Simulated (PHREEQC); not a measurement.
Part of a PHREEQC output (ion-association model, phreeqc.dat) (species under 1e-09 mol/kgw left out):

```
Initial solution 1.

-----------------------------Solution composition------------------------------

	Elements           Molality       Moles

	F                 5.730e-02   5.730e-02
	K                 4.900e-03   4.900e-03
	P                 2.300e-02   2.300e-02
	Si                1.400e-03   1.400e-03

----------------------------Description of solution----------------------------

                                       pH  =   2.125      Charge balance
                                       pe  =   4.000
    Specific Conductance (µS/cm,  80°C)  = 8396
                        Density (g/cm³)  =   0.97366
                               Volume (L)  =   1.03077
                        Activity of water  =   0.999
                 Ionic strength (mol/kgw)  =   1.472e-02
                       Mass of water (kg)  =   1.000e+00
                 Total alkalinity (eq/kg)  =  -7.540e-02
                       Temperature (°C)  =  80.00
                  Electrical balance (eq)  =  -2.678e-13
 Percent error, 100*(Cat-|An|)/(Cat+|An|)  =  -0.00
                               Iterations  =  13
                                  Total H  = 1.111282e+02
                                  Total O  = 5.559822e+01

----------------------------Distribution of species----------------------------

                                               Log       Log       Log    mole V
   Species          Molality    Activity  Molality  Activity     Gamma  cm³/mol

   H+              8.423e-03   7.496e-03    -2.075    -2.125    -0.051      0.00
   H2O             5.551e+01   9.985e-01     1.744    -0.001     0.000     18.54
F             5.730e-02
   HF              4.665e-02   4.680e-02    -1.331    -1.330     0.001     13.90
   F-              1.617e-03   1.406e-03    -2.791    -2.852    -0.061     -2.54
   SiF6-2          1.398e-03   8.234e-04    -2.854    -3.084    -0.230     42.48
   HF2-            3.233e-04   2.821e-04    -3.490    -3.550    -0.059     22.41
K             4.900e-03
   K+              4.900e-03   4.264e-03    -2.310    -2.370    -0.060     10.05
P             2.300e-02
   H3PO4           1.441e-02   1.446e-02    -1.841    -1.840     0.001     49.08
   H2PO4-          8.585e-03   7.534e-03    -2.066    -2.123    -0.057     31.49
   HPO4-2          1.375e-07   8.095e-08    -6.862    -7.092    -0.230      3.28
Si            1.400e-03
   SiF6-2          1.398e-03   8.234e-04    -2.854    -3.084    -0.230     42.48
   H4SiO4          1.585e-06   1.591e-06    -5.800    -5.798     0.001     49.37

------------------------------Saturation indices-------------------------------

  Phase               SI** log IAP   log K(353 K,   1 atm)

  Chalcedony       -2.78     -5.80   -3.01  SiO2
  H2(g)           -12.47    -15.60   -3.13  H2
  H2O(g)           -0.33     -0.00    0.33  H2O
  O2(g)           -43.09    -46.19   -3.11  O2
  Quartz           -2.50     -5.80   -3.30  SiO2
  SiO2(a)          -3.47     -5.80   -2.33  SiO2

**For a gas, SI = log10(fugacity). Fugacity = pressure * phi / 1 atm.
  For ideal gases, phi = 1.
```

### Question
What share of the P does its main species hold, and what mean charge does dissolved P carry?

### Answer
H3PO4 holds 63 % of the P; over all its species the charge per P is -0.37.

Precipitation was switched off in this run. Complexes and solids missing from the database can't appear. At this temperature some constants are extrapolated from 25 °C, and those without enthalpy data are left unchanged. SiF6-2 is the database's only silicon fluoride. Rows of some solids may be left out of the saturation table. The pe isn't typed and stays at its default of 4, so the indices of metals, sulfur and redox gases mean little. The printed conductance leaves out ions that have no diffusion coefficient in the database. Solids whose constants lack an enthalpy keep their 25 °C log K in the table.
